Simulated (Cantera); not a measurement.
Input (Python, Cantera):

```python
import numpy as np
import cantera as ct

gas = ct.Solution("gri30.yaml")
gas.TPX = 1000, 100000, {'C2H4': 0.0038, 'O2': 0.01, 'N2': 1}
reactor = ct.IdealGasConstPressureReactor(gas, energy="off", clone=False)
net = ct.ReactorNet([reactor])
net.rtol, net.atol = 1e-08, 1e-18
show = ['C2H4', 'O2', 'CH2CO', 'CH3', 'O', 'NO2']
times = np.geomspace(9e-05, 8, 12)

steps = ct.SolutionArray(gas, extra=["t"])
rows = []
print(f"{'t/s':>10s}{'T/K':>9s}{'P/Pa':>11s}" + "".join(f"{s:>11s}" for s in show))
for t in times:
    while net.time < t:
        t_next = net.step()
        steps.append(gas.state, t=t_next)
    rows.append([np.interp(t, steps.t, y) for y in (steps.T, steps.P, *steps(*show).X.T)])
    print(f"{t:10.3e}{rows[-1][0]:9.1f}{rows[-1][1]:11.4g}" + "".join(f"{x:11.3e}" for x in rows[-1][2:]))
rate = np.gradient(steps.T, steps.t)
print("integrator steps:", len(steps.t))
if steps.T.max() > steps.T[0] + 200:
    print(f"time of steepest temperature rise: {steps.t[rate.argmax()]:.4e} s")
gas.TPX = 1000, 100000, {'C2H4': 0.0038, 'O2': 0.01, 'N2': 1}
gas.equilibrate("TP")
print(f"equilibrium (TP): T = {gas.T:.1f} K  " + "  ".join(f"{s} {gas[s].X[0]:.3e}" for s in show))
```

Output:

```
       t/s      T/K       P/Pa       C2H4         O2      CH2CO        CH3          O        NO2
 9.000e-05   1000.0      1e+05  3.748e-03  9.864e-03  1.176e-16  7.883e-17  7.937e-18  1.210e-38
 2.536e-04   1000.0      1e+05  3.748e-03  9.864e-03  4.783e-16  3.150e-16  1.022e-17  1.679e-37
 7.146e-04   1000.0      1e+05  3.748e-03  9.864e-03  1.647e-15  1.061e-15  1.120e-17  1.899e-36
 2.013e-03   1000.0      1e+05  3.748e-03  9.864e-03  5.245e-15  3.150e-15  1.244e-17  1.876e-35
 5.673e-03   1000.0      1e+05  3.748e-03  9.864e-03  1.747e-14  8.777e-15  1.581e-17  1.860e-34
 1.599e-02   1000.0      1e+05  3.748e-03  9.864e-03  6.754e-14  2.322e-14  2.506e-17  2.304e-33
 4.504e-02   1000.0      1e+05  3.748e-03  9.864e-03  3.348e-13  6.277e-14  5.427e-17  5.495e-32
 1.269e-01   1000.0      1e+05  3.748e-03  9.864e-03  2.896e-12  3.193e-13  2.647e-16  5.277e-30
 3.576e-01   1000.0      1e+05  3.748e-03  9.864e-03  2.172e-10  2.074e-11  1.716e-14  3.361e-26
 1.008e+00   1000.0      1e+05  2.952e-10  9.853e-04  2.741e-09  7.741e-08  1.092e-05  4.436e-12
 2.839e+00   1000.0      1e+05  2.995e-12  7.164e-09  6.889e-12  3.545e-10  1.432e-11  4.329e-15
 8.000e+00   1000.0      1e+05  9.017e-12  9.777e-10  2.855e-12  1.343e-10  3.860e-13  2.477e-15
integrator steps: 3089
equilibrium (TP): T = 1000.0 K  C2H4 2.204e-20  O2 1.079e-19  CH2CO 1.028e-18  CH3 2.874e-17  O 5.200e-20  NO2 9.695e-25
```

Computed with Cantera and GRI-Mech 3.0 (53 species, 325 reactions). GRI-Mech 3.0 was tuned for natural gas; its chemistry of ethylene as a main component is partial and can be far from experiment.
